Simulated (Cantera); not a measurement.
## Reactions in the system H-Mg-N-O

Cantera with NASA thermochemical tables; ideal gases at 1 bar, condensed phases pure. Values are per mole of reaction as written; species without (g) are pure solids or liquids, kept so even where they would boil at 1 bar.

N₂O(g) + MgO + 8 H(g) ⇌ Mg(OH)₂ + 2 NH₃(g)

```json
[
 {"T (K)": "423", "ΔH° (kJ)": "-2251.7", "ΔS° (J/K)": "-746.4", "ΔG° (kJ)": "-1936.0", "log10 K": "239.06"},
 {"T (K)": "473", "ΔH° (kJ)": "-2255.7", "ΔS° (J/K)": "-755.2", "ΔG° (kJ)": "-1898.5", "log10 K": "209.65"},
 {"T (K)": "523", "ΔH° (kJ)": "-2259.4", "ΔS° (J/K)": "-762.6", "ΔG° (kJ)": "-1860.5", "log10 K": "185.81"},
 {"T (K)": "573", "ΔH° (kJ)": "-2262.9", "ΔS° (J/K)": "-769.1", "ΔG° (kJ)": "-1822.2", "log10 K": "166.11"},
 {"T (K)": "623", "ΔH° (kJ)": "-2266.3", "ΔS° (J/K)": "-774.7", "ΔG° (kJ)": "-1783.6", "log10 K": "149.54"},
 {"T (K)": "673", "ΔH° (kJ)": "-2269.5", "ΔS° (J/K)": "-779.7", "ΔG° (kJ)": "-1744.8", "log10 K": "135.42"},
 {"T (K)": "723", "ΔH° (kJ)": "-2272.5", "ΔS° (J/K)": "-784.1", "ΔG° (kJ)": "-1705.7", "log10 K": "123.23"},
 {"T (K)": "773", "ΔH° (kJ)": "-2275.5", "ΔS° (J/K)": "-788.0", "ΔG° (kJ)": "-1666.3", "log10 K": "112.60"},
 {"T (K)": "823", "ΔH° (kJ)": "-2278.2", "ΔS° (J/K)": "-791.5", "ΔG° (kJ)": "-1626.9", "log10 K": "103.25"},
 {"T (K)": "873", "ΔH° (kJ)": "-2280.9", "ΔS° (J/K)": "-794.6", "ΔG° (kJ)": "-1587.2", "log10 K": "94.97"}
]
```
